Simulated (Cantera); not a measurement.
A freely propagating, adiabatic, planar premixed flame of C2H4 : O2 : N2 = 1 : 2.5 : 9.4 (molar parts), equivalence ratio 1.2, unburnt at 575 K and 0.920 bar; mixture-averaged transport, grid criteria slope 0.08 and curve 0.16, no radiation.

Cantera simulation using GRI-Mech 3.0 (53 species, 325 reactions); the numbers are that mechanism's predictions, not measurements. GRI-Mech 3.0 was tuned for natural gas; its chemistry of ethylene as a main component is partial and can be far from experiment. Burning velocities carry a grid error of a few per cent, more on coarse grids.

x: mole fraction of selected species; z is measured from the peak of heat release.

```json
[
 {"z (mm)": "-0.724", "T (K)": "575", "u (m/s)": "2.61", "x C2H4": "0.0775", "x O2": "0.194", "x C2H": "<1e-8", "x CH3": "<1e-8", "x CO": "2.47e-7", "x H2O2": "<1e-8"},
 {"z (mm)": "-0.483", "T (K)": "575", "u (m/s)": "2.61", "x C2H4": "0.0774", "x O2": "0.194", "x C2H": "<1e-8", "x CH3": "[?]", "x CO": "[?]", "x H2O2": "[?]"},
 {"z (mm)": "-0.362", "T (K)": "576", "u (m/s)": "2.62", "x C2H4": "0.0773", "x O2": "0.193", "x C2H": "<1e-8", "x CH3": "2.53e-7", "x CO": "4.06e-5", "x H2O2": "5.94e-7"},
 {"z (mm)": "-0.241", "T (K)": "588", "u (m/s)": "2.69", "x C2H4": "0.0767", "x O2": "0.192", "x C2H": "<1e-8", "x CH3": "2.51e-6", "x CO": "0.000567", "x H2O2": "7.75e-6"},
 {"z (mm)": "-0.121", "T (K)": "849", "u (m/s)": "3.95", "x C2H4": "0.0658", "x O2": "0.169", "x C2H": "<1e-8", "x CH3": "0.000283", "x CO": "0.0143", "x H2O2": "8.46e-5"},
 {"z (mm)": "-0.0603", "T (K)": "1292", "u (m/s)": "6.16", "x C2H4": "0.0409", "x O2": "0.127", "x C2H": "2.40e-7", "x CH3": "0.00114", "x CO": "0.0456", "x H2O2": "8.31e-5"},
 {"z (mm)": "0", "T (K)": "1723", "u (m/s)": "8.40", "x C2H4": "0.0129", "x O2": "0.0794", "x C2H": "8.00e-6", "x CH3": "0.00153", "x CO": "0.0835", "x H2O2": "4.62e-6"},
 {"z (mm)": "0.0603", "T (K)": "1986", "u (m/s)": "9.79", "x C2H4": "0.00164", "x O2": "0.0460", "x C2H": "1.78e-5", "x CH3": "0.000711", "x CO": "0.104", "x H2O2": "6.07e-7"},
 {"z (mm)": "0.121", "T (K)": "2085", "u (m/s)": "10.3", "x C2H4": "[?]", "x O2": "[?]", "x C2H": "[?]", "x CH3": "[?]", "x CO": "0.104", "x H2O2": "[?]"},
 {"z (mm)": "0.241", "T (K)": "2127", "u (m/s)": "10.5", "x C2H4": "9.55e-8", "x O2": "0.0172", "x C2H": "3.88e-8", "x CH3": "1.25e-6", "x CO": "0.0913", "x H2O2": "1.45e-7"},
 {"z (mm)": "0.483", "T (K)": "2164", "u (m/s)": "10.6", "x C2H4": "<1e-8", "x O2": "0.0131", "x C2H": "<1e-8", "x CH3": "<1e-8", "x CO": "0.0801", "x H2O2": "1.26e-7"},
 {"z (mm)": "0.965", "T (K)": "2211", "u (m/s)": "10.8", "x C2H4": "<1e-8", "x O2": "0.0113", "x C2H": "<1e-8", "x CH3": "<1e-8", "x CO": "0.0764", "x H2O2": "1.08e-7"},
 {"z (mm)": "1.93", "T (K)": "2273", "u (m/s)": "11.0", "x C2H4": "<1e-8", "x O2": "0.00970", "x C2H": "<1e-8", "x CH3": "<1e-8", "x CO": "0.0749", "x H2O2": "8.91e-8"}
]
```

### Question
Fill in the missing entries.

### Answer

- -0.483, x CH3: 3.65e-8
- -0.483, x CO: 4.81e-6
- -0.483, x H2O2: 7.02e-8
- 0.121, x C2H4: 8.90e-5
- 0.121, x O2: 0.0286
- 0.121, x C2H: 5.36e-6
- 0.121, x CH3: 0.000133
- 0.121, x H2O2: 2.03e-7
